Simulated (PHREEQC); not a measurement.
Part of a PHREEQC output (ion-association model, phreeqc.dat) (species under 1e-09 mol/kgw left out):

```
Initial solution 1.

-----------------------------Solution composition------------------------------

	Elements           Molality       Moles

	Ca                4.590e-03   4.590e-03
	Cl                2.183e-02   2.183e-02
	K                 7.815e-04   7.815e-04
	Mg                4.714e-04   4.714e-04
	Na                4.810e-02   4.810e-02
	S(6)              3.223e-02   3.223e-02
	Zn                1.193e-04   1.193e-04

----------------------------Description of solution----------------------------

                                       pH  =   1.910
                                       pe  =  10.600
    Specific Conductance (µS/cm,  25°C)  = 10546
                        Density (g/cm³)  =   1.00122
                               Volume (L)  =   1.00401
                        Activity of water  =   0.998
                 Ionic strength (mol/kgw)  =   9.110e-02
                       Mass of water (kg)  =   1.000e+00
                 Total alkalinity (eq/kg)  =  -2.559e-02
                       Temperature (°C)  =  25.00
                  Electrical balance (eq)  =  -1.465e-03
 Percent error, 100*(Cat-|An|)/(Cat+|An|)  =  -1.05
                               Iterations  =   6
                                  Total H  = 1.110380e+02
                                  Total O  = 5.563513e+01

----------------------------Distribution of species----------------------------

                                               Log       Log       Log    mole V
   Species          Molality    Activity  Molality  Activity     Gamma  cm³/mol

   H+              1.484e-02   1.230e-02    -1.829    -1.910    -0.081      0.00
   H2O             5.551e+01   9.980e-01     1.744    -0.001     0.000     18.07
Ca            4.590e-03
   Ca+2            2.984e-03   1.197e-03    -2.525    -2.922    -0.397    -17.46
   CaSO4           1.453e-03   1.484e-03    -2.838    -2.829     0.009      7.50
   CaHSO4+         1.525e-04   1.200e-04    -3.817    -3.921    -0.104     (0)
Cl            2.183e-02
   Cl-             2.183e-02   1.688e-02    -1.661    -1.773    -0.112     18.33
   ZnCl+           1.560e-06   1.210e-06    -5.807    -5.917    -0.110    -14.05
   ZnCl2           2.095e-08   2.139e-08    -7.679    -7.670     0.009    102.03
K             7.815e-04
   K+              7.460e-04   5.752e-04    -3.127    -3.240    -0.113      9.23
   KSO4-           3.548e-05   2.816e-05    -4.450    -4.550    -0.100     34.36
Mg            4.714e-04
   Mg+2            2.829e-04   1.178e-04    -3.548    -3.929    -0.380    -21.16
   MgSO4           1.885e-04   1.925e-04    -3.725    -3.716     0.009      5.84
Na            4.810e-02
   Na+             4.648e-02   3.674e-02    -1.333    -1.435    -0.102     -1.11
   NaSO4-          1.616e-03   1.283e-03    -2.791    -2.892    -0.100     16.17
S(6)          3.223e-02
   SO4-2           1.813e-02   6.968e-03    -1.742    -2.157    -0.415     15.53
   HSO4-           1.060e-02   8.335e-03    -1.975    -2.079    -0.104     40.52
   NaSO4-          1.616e-03   1.283e-03    -2.791    -2.892    -0.100     16.17
   CaSO4           1.453e-03   1.484e-03    -2.838    -2.829     0.009      7.50
   MgSO4           1.885e-04   1.925e-04    -3.725    -3.716     0.009      5.84
   CaHSO4+         1.525e-04   1.200e-04    -3.817    -3.921    -0.104     (0)
   ZnSO4           4.260e-05   4.350e-05    -4.371    -4.362     0.009     21.71
   KSO4-           3.548e-05   2.816e-05    -4.450    -4.550    -0.100     34.36
   Zn(SO4)2-2      6.439e-06   2.464e-06    -5.191    -5.608    -0.417    -11.45
Zn            1.193e-04
   Zn+2            6.871e-05   2.663e-05    -4.163    -4.575    -0.412    -24.71
   ZnSO4           4.260e-05   4.350e-05    -4.371    -4.362     0.009     21.71
   Zn(SO4)2-2      6.439e-06   2.464e-06    -5.191    -5.608    -0.417    -11.45
   ZnCl+           1.560e-06   1.210e-06    -5.807    -5.917    -0.110    -14.05
   ZnCl2           2.095e-08   2.139e-08    -7.679    -7.670     0.009    102.03

------------------------------Saturation indices-------------------------------

  Phase               SI** log IAP   log K(298 K,   1 atm)

  Gypsum           -0.50     -5.08   -4.58  CaSO4:2H2O
  H2(g)           -25.07    -28.17   -3.10  H2
  H2O(g)           -1.50     -0.00    1.50  H2O
  Halite           -4.78     -3.21    1.57  NaCl
  O2(g)           -33.15    -36.04   -2.89  O2
  Sylvite          -5.91     -5.01    0.90  KCl
  Zn(OH)2(e)      -12.26     -0.76   11.50  Zn(OH)2

**For a gas, SI = log10(fugacity). Fugacity = pressure * phi / 1 atm.
  For ideal gases, phi = 1.
```

Problem. What share of the S does its main species hold, and what mean charge does dissolved S carry?

Solution. SO4-2 holds 56 % of the S; over all its species the charge per S is -1.50.

Precipitation was switched off in this run. Species that the database lacks are ignored. Rows of some solids may be left out of the saturation table.
